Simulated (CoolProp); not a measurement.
The fluid at 388.6 K and 14.2 MPa expands adiabatically to 2.33 MPa with isentropic efficiency 0.8. The same conditions are run with several fluids, on thermodynamics alone (safety and materials aside).

Values from CoolProp's reference Helmholtz-energy equation of state of each fluid (R152A: Outcalt 1996; CF4 (R14): Platzer 1990; propylene: Lemmon 2013; R1234ze(E): Thol 2016; c-C4F8 (RC318): Platzer 1990). The equations of Platzer and Polt are older, rougher fits.

Rank R152A, CF4 (R14), propylene, R1234ze(E), c-C4F8 (RC318) by work (kJ/kg), highest first.

CF4 (R14) (41.5), propylene (31.1), R152A (14.9), R1234ze(E) (10.9), c-C4F8 (RC318) (7.96)

| fluid | final temperature (K) | final phase | final density (kg/m³) |
|---|---|---|---|
| R152A | 352.9 | two-phase, vapour fraction 0.250 | 243 |
| CF4 (R14) | 306.9 | gas | 87.0 |
| propylene | 329.2 | two-phase, vapour fraction 0.490 | 96.6 |
| R1234ze(E) | 360.2 | two-phase, vapour fraction 0.229 | 412 |
| c-C4F8 (RC318) | 375.6 | liquid | 1050 |
